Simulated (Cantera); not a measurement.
What does this Cantera script print?

```python
import numpy as np
import cantera as ct

gas_names = """
    C CH CH2 CH3 CH4 CN C2 C2H C2H2,acetylene C2H2,vinylidene C2H3,vinyl CH3CN C2H4 C2H5 C2H6 CCN CNC
    C2N2 C3 C3H3,propargyl C3H4,allene C3H4,propyne C3H4,cyclo- C3H5,allyl C3H6,propylene C3H6,cyclo-
    C3H7,n-propyl C3H7,i-propyl C3H8 C4 C4H2 C4H4,1,3-cyclo- C4H6,butadiene C4H6,2-butyne C4H6,cyclo-
    C4H8,1-butene C4H8,cis2-buten C4H8,tr2-butene C4H8,isobutene C4H8,cyclo- C4H9,n-butyl C4H9,i-butyl
    C4H9,s-butyl C4H9,t-butyl C4H10,isobutane C4H10,n-butane C4N2 C5 C5H6,1,3cyclo- C5H8,cyclo-
    C5H10,1-pentene C5H10,cyclo- C5H11,pentyl C5H11,t-pentyl C5H12,n-pentane C5H12,i-pentane
    CH3C(CH3)2CH3 C6H2 C6H5,phenyl C6H6 C6H10,cyclo- C6H12,1-hexene C6H12,cyclo- C6H13,n-hexyl
    C7H7,benzyl C7H8 C7H14,1-heptene C7H15,n-heptyl C7H16,n-heptane C8H8,styrene C8H10,ethylbenz
    C8H16,1-octene C8H17,n-octyl C8H18,isooctane C8H18,n-octane C9H19,n-nonyl C10H8,naphthale
    C10H21,n-decyl C12H9,o-bipheny C12H10,bipheny H HCN HCCN HNC H2 N NH NH2 NH3 N2 N2H2 N2H4 Ti
""".split()
cond_names = """
    C(gr) C6H6(L) C7H8(L) C8H18(L),n-octa Ti(a) Ti(b) Ti(L) TiC(s) TiC(L) TiN(s) TiN(L)
""".split()


def load(file, names, dense=False):
    # The tables refer to 1 bar. Condensed volumes are neglected.
    table = {s.name: s for s in ct.Species.list_from_file(file)}
    out = []
    for n in names:
        d = dict(table[n].input_data)
        d["thermo"] = dict(d["thermo"], **{"reference-pressure": 1e5})
        if dense:
            d["equation-of-state"] = {"model": "constant-volume", "density": "1e6 g/cm^3"}
        out.append(ct.Species.from_dict(d))
    return out


gas = ct.Solution(thermo="ideal-gas", species=load("nasa_gas.yaml", gas_names))
cond = {s.name: ct.Solution(thermo="fixed-stoichiometry", species=[s], name=s.name)
        for s in load("nasa_condensed.yaml", cond_names, dense=True)}
atoms = {
    'Ti(NMe2)4': {'Ti': 1, 'C': 8, 'H': 24, 'N': 4},
    'C3H8': {'C': 3, 'H': 8},
    'CH4': {'C': 1, 'H': 4},
}
top_T = {'C(gr)': 4500}  # K; cautious upper limits of use, not melting points


def equilibrate(T, P, feed):
    n = {}
    for name, mol in feed.items():
        for a, k in atoms[name].items():
            n[a] = n.get(a, 0.0) + k * mol
    gas.TPX = T, P, n
    mass = sum(n.values()) * gas.mean_molecular_weight
    gas.equilibrate("TP")
    valid = [c for c in cond.values() if c.min_temp <= T <= top_T.get(c.name, c.max_temp)]
    mix = ct.Mixture([(gas, mass / gas.mean_molecular_weight)] + [(c, 0.0) for c in valid])
    mix.T, mix.P = T, P
    mix.equilibrate("TP", solver="vcs", rtol=1e-11, max_steps=5000)
    return mix


results = []
T = 1373  # K
P = 1000  # Pa
for m in [0.76, 1.4, 2, 2.6, 3.2, 3.7, 4.3, 4.9, 5.5, 6.1]:
    feed = {'Ti(NMe2)4': 1, 'C3H8': 1.2, 'CH4': m}  # mol
    mix = equilibrate(T, P, feed)
    results.append((T, P, feed, dict(zip(mix.species_names, mix.species_moles))))
    x = sorted(zip(gas.X, gas.species_names), reverse=True)
    print(f"T = {T:g} K  P = {P:g} Pa  n(CH4) = {m:g} mol  gas = {mix.phase_moles(0):.4g} mol")
    print("   x: " + "  ".join(f"{s} {v:.3e}" for v, s in x if v > 1e-05))
    print("   condensed (mol): " + ("  ".join(f"{mix.phase(i).name} {mix.phase_moles(i):.4g}"
          for i in range(1, mix.n_phases) if mix.phase_moles(i) > 1e-12) or "none"))
```

It prints:

```
T = 1373 K  P = 1000 Pa  n(CH4) = 0.76 mol  gas = 20.11 mol
   x: H2 9.108e-01  N2 8.898e-02  HCN 1.130e-04  CH4 4.177e-05  H 3.178e-05
   condensed (mol): C(gr) 11.78  TiC(s) 0.5809  TiN(s) 0.4191
T = 1373 K  P = 1000 Pa  n(CH4) = 1.4 mol  gas = 21.51 mol
   x: H2 9.108e-01  N2 8.898e-02  HCN 1.130e-04  CH4 4.177e-05  H 3.178e-05
   condensed (mol): C(gr) 12.17  TiC(s) 0.8311  TiN(s) 0.1689
T = 1373 K  P = 1000 Pa  n(CH4) = 2 mol  gas = 22.8 mol
   x: H2 9.121e-01  N2 8.766e-02  HCN 1.122e-04  CH4 4.189e-05  H 3.180e-05
   condensed (mol): C(gr) 12.6  TiC(s) 1
T = 1373 K  P = 1000 Pa  n(CH4) = 2.6 mol  gas = 24 mol
   x: H2 9.165e-01  N2 8.328e-02  HCN 1.097e-04  CH4 4.230e-05  H 3.188e-05
   condensed (mol): C(gr) 13.2  TiC(s) 1
T = 1373 K  P = 1000 Pa  n(CH4) = 3.2 mol  gas = 25.2 mol
   x: H2 9.205e-01  N2 7.931e-02  HCN 1.072e-04  CH4 4.266e-05  H 3.195e-05
   condensed (mol): C(gr) 13.8  TiC(s) 1
T = 1373 K  P = 1000 Pa  n(CH4) = 3.7 mol  gas = 26.2 mol
   x: H2 9.235e-01  N2 7.628e-02  HCN 1.054e-04  CH4 4.294e-05  H 3.200e-05
   condensed (mol): C(gr) 14.3  TiC(s) 1
T = 1373 K  P = 1000 Pa  n(CH4) = 4.3 mol  gas = 27.4 mol
   x: H2 9.269e-01  N2 7.294e-02  HCN 1.032e-04  CH4 4.326e-05  H 3.206e-05
   condensed (mol): C(gr) 14.9  TiC(s) 1
T = 1373 K  P = 1000 Pa  n(CH4) = 4.9 mol  gas = 28.6 mol
   x: H2 9.299e-01  N2 6.988e-02  HCN 1.012e-04  CH4 4.354e-05  H 3.211e-05
   condensed (mol): C(gr) 15.5  TiC(s) 1
T = 1373 K  P = 1000 Pa  n(CH4) = 5.5 mol  gas = 29.8 mol
   x: H2 9.328e-01  N2 6.707e-02  HCN 9.927e-05  CH4 4.381e-05  H 3.216e-05
   condensed (mol): C(gr) 16.1  TiC(s) 1
T = 1373 K  P = 1000 Pa  n(CH4) = 6.1 mol  gas = 31 mol
   x: H2 9.354e-01  N2 6.447e-02  HCN 9.747e-05  CH4 4.405e-05  H 3.221e-05
   condensed (mol): C(gr) 16.7  TiC(s) 1
```

Equilibrium computed with Cantera from the NASA thermochemical tables; the gas is ideal and each condensed phase is pure. The feed counts by its element totals alone. Mutual solubility and eutectic melting of coexisting phases are not modelled. TiN, TiC: taken at fixed stoichiometry. Condensed phases not in the tables: solid solutions among these carbides, nitrides and lower oxides.
